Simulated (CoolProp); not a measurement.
A single-stage vapour-compression cycle with the fluid: evaporating at 231.15 K (dew point), condensing at 288.15 K (bubble point), superheat 10 K, subcooling 2 K, compressor efficiency 0.9, no pressure losses. The same conditions are run with several fluids, on thermodynamics alone (safety and materials aside).

The numbers come from the reference Helmholtz-energy equation of state of each fluid (n-perfluorobutane: Gao 2022; R1234ze(E): Thol 2016; propylene: Lemmon 2013; R22: Kamei 1995; chlorine: Thol 2021; CH2F2 (R32): Tillner-Roth 1997) in CoolProp.

```tsv
fluid	cooling COP	pressure ratio	discharge temperature (K)	refrigerating effect (kJ/kg)	volumetric capacity (kJ/m³)
n-perfluorobutane	2.37	13.4	288.1	57.9	99.2
R1234ze(E)	2.87	11.0	307.8	145	276
propylene	2.87	6.87	325.9	316	896
R22	2.89	8.24	345.8	178	757
chlorine	2.84	8.35	422.8	244	615
CH2F2 (R32)	2.77	7.91	373.6	287	1260
```

The compression ends wet for: n-perfluorobutane.
